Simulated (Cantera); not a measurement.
Standard-state values (1 bar) from the NASA 1993 polynomials, evaluated with Cantera. Values are per mole of reaction as written; species without (g) are pure solids or liquids, kept so even where they would boil at 1 bar.

Between 350 and 600 K, where is each reaction favourable under standard conditions?
- Ni3S4 = 4 S + 3 Ni
- 3 NiS + S = Ni3S4
- 2 S + Ni3S4 = 3 NiS2


- Ni3S4 = 4 S + 3 Ni: ΔG° is 290 kJ at 350 K and 274 kJ at 600 K; it stays positive (K < 1). ΔH° is 322 kJ and ΔS° 79 J/K at 600 K.
- 3 NiS + S = Ni3S4: ΔG° is -36 kJ at 350 K and -33 kJ at 600 K; it stays negative (K > 1). ΔH° is -40 kJ and ΔS° -12 J/K at 600 K.
- 2 S + Ni3S4 = 3 NiS2: ΔG° is -81 kJ at 350 K and -67 kJ at 600 K; it stays negative (K > 1). ΔH° is -107 kJ and ΔS° -66 J/K at 600 K.
